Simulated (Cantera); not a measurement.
What does this Cantera script print?

```python
import numpy as np
import cantera as ct

gas_names = """
    C CCL CCL2 CCL3 CCL4 CH CHCL CHCL3 CH2 CH2CL2 CH3 CH3CL CH4 C2 C2CL2 C2CL4 C2CL6 C2H C2HCL
    C2H2,acetylene C2H2,vinylidene C2H3,vinyl C2H4 C2H5 C2H6 C3 C3H3,propargyl C3H4,allene C3H4,propyne
    C3H4,cyclo- C3H5,allyl C3H6,propylene C3H6,cyclo- C3H7,n-propyl C3H7,i-propyl C3H8 C4 C4H2
    C4H4,1,3-cyclo- C4H6,butadiene C4H6,2-butyne C4H6,cyclo- C4H8,1-butene C4H8,cis2-buten
    C4H8,tr2-butene C4H8,isobutene C4H8,cyclo- C4H9,n-butyl C4H9,i-butyl C4H9,s-butyl C4H9,t-butyl
    C4H10,isobutane C4H10,n-butane C5 C5H6,1,3cyclo- C5H8,cyclo- C5H10,1-pentene C5H10,cyclo-
    C5H11,pentyl C5H11,t-pentyl C5H12,n-pentane C5H12,i-pentane CH3C(CH3)2CH3 C6H2 C6H5,phenyl C6H6
    C6H10,cyclo- C6H12,1-hexene C6H12,cyclo- C6H13,n-hexyl C7H7,benzyl C7H8 C7H14,1-heptene
    C7H15,n-heptyl C7H16,n-heptane C8H8,styrene C8H10,ethylbenz C8H16,1-octene C8H17,n-octyl
    C8H18,isooctane C8H18,n-octane C9H19,n-nonyl C10H8,naphthale C10H21,n-decyl C12H9,o-bipheny
    C12H10,bipheny CL CL2 H HCL H2 Si SiC SiC2 SiC4H12 SiCL SiCL2 SiCL3 SiCL4 SiH SiHCL3 SiH2 SiH2CL2
    SiH3 SiH3CL SiH4 Si2 Si2C Si3
""".split()
cond_names = """
    C(gr) C6H6(L) C7H8(L) C8H18(L),n-octa Si(cr) Si(L) SiC(b)
""".split()


def load(file, names, dense=False):
    # The tables refer to 1 bar. Condensed volumes are neglected.
    table = {s.name: s for s in ct.Species.list_from_file(file)}
    out = []
    for n in names:
        d = dict(table[n].input_data)
        d["thermo"] = dict(d["thermo"], **{"reference-pressure": 1e5})
        if dense:
            d["equation-of-state"] = {"model": "constant-volume", "density": "1e6 g/cm^3"}
        out.append(ct.Species.from_dict(d))
    return out


gas = ct.Solution(thermo="ideal-gas", species=load("nasa_gas.yaml", gas_names))
cond = {s.name: ct.Solution(thermo="fixed-stoichiometry", species=[s], name=s.name)
        for s in load("nasa_condensed.yaml", cond_names, dense=True)}
atoms = {
    'CH3SiCl3': {'C': 1, 'H': 3, 'Si': 1, 'CL': 3},
    'C2H4': {'C': 2, 'H': 4},
    'H2': {'H': 2},
}
top_T = {'C(gr)': 4500, 'SiC(b)': 3050}  # K; cautious upper limits of use, not melting points


def equilibrate(T, P, feed):
    n = {}
    for name, mol in feed.items():
        for a, k in atoms[name].items():
            n[a] = n.get(a, 0.0) + k * mol
    gas.TPX = T, P, n
    mass = sum(n.values()) * gas.mean_molecular_weight
    gas.equilibrate("TP")
    valid = [c for c in cond.values() if c.min_temp <= T <= top_T.get(c.name, c.max_temp)]
    mix = ct.Mixture([(gas, mass / gas.mean_molecular_weight)] + [(c, 0.0) for c in valid])
    mix.T, mix.P = T, P
    mix.equilibrate("TP", solver="vcs", rtol=1e-11, max_steps=5000)
    return mix


results = []
feed = {'CH3SiCl3': 1, 'C2H4': 0.85, 'H2': 87}  # mol
P = 1600  # Pa
for T in [1050, 1150, 1250, 1350, 1450, 1550, 1650, 1750, 1850, 1950, 2050, 2150]:
    mix = equilibrate(T, P, feed)
    results.append((T, P, feed, dict(zip(mix.species_names, mix.species_moles))))

top = {s: max(r[3][s] / sum(r[3][g] for g in gas_names) for r in results) for s in gas_names}
cols = sorted((s for s in top if top[s] > 1e-05), key=lambda s: -top[s])[:8]
seen = [c for c in cond_names if any(r[3].get(c, 0) > 1e-12 for r in results)]
print("log10 of partial pressures in bar; condensed amounts in mol")
print(f"{'T/K':>10s}" + "".join(f"{s[:9]:>10s}" for s in cols + seen))
for T, P, feed, n in results:
    ng = sum(n[g] for g in gas_names)
    print(f"{T:10.4g}" + "".join(f"{np.log10(max(n[s] / ng * P / 1e5, 1e-99)):10.3f}" for s in cols)
          + "".join(f"{n.get(c, 0):10.4g}" for c in seen))
```

It prints:

```
log10 of partial pressures in bar; condensed amounts in mol
       T/K        H2       HCL         H C2H2,acet        Si       CH4        CL     SiCL2     C(gr)    SiC(b)
      1050    -1.811    -3.282    -8.996   -10.194   -17.865    -4.864   -10.507    -7.708     1.623    0.9985
      1150    -1.810    -3.281    -8.032    -9.223   -15.615    -5.252    -9.558    -7.321     1.668    0.9995
      1250    -1.810    -3.281    -7.221    -8.409   -13.727    -5.580    -8.760    -6.998     1.686    0.9993
      1350    -1.810    -3.281    -6.528    -7.717   -12.120    -5.860    -8.078    -6.724     1.693    0.9989
      1450    -1.810    -3.282    -5.929    -7.122   -10.737    -6.102    -7.490    -6.489     1.696    0.9981
      1550    -1.810    -3.282    -5.407    -6.605    -9.534    -6.313    -6.977    -6.286     1.697     0.997
      1650    -1.811    -3.283    -4.947    -6.152    -8.478    -6.498    -6.525    -6.110     1.695    0.9955
      1750    -1.811    -3.284    -4.539    -5.751    -7.544    -6.662    -6.125    -5.956     1.685    0.9933
      1850    -1.812    -3.286    -4.175    -5.395    -6.712    -6.809    -5.768    -5.821     1.663    0.9896
      1950    -1.814    -3.290    -3.848    -5.077    -5.967    -6.942    -5.448    -5.703     1.622      0.98
      2050    -1.819    -3.296    -3.554    -4.793    -5.295    -7.066    -5.161    -5.601     1.562    0.9468
      2150    -1.826    -3.306    -3.288    -4.539    -4.686    -7.185    -4.904    -5.516     1.512    0.8238
```

These are equilibrium values from Cantera (NASA tables, ideal gas, pure condensed phases), not measurements of a reactor. The feed counts by its element totals alone. The tables' values for SiCl are old estimates; treat these amounts as uncertain. Gases not in the tables: Si2H6 and higher silanes.
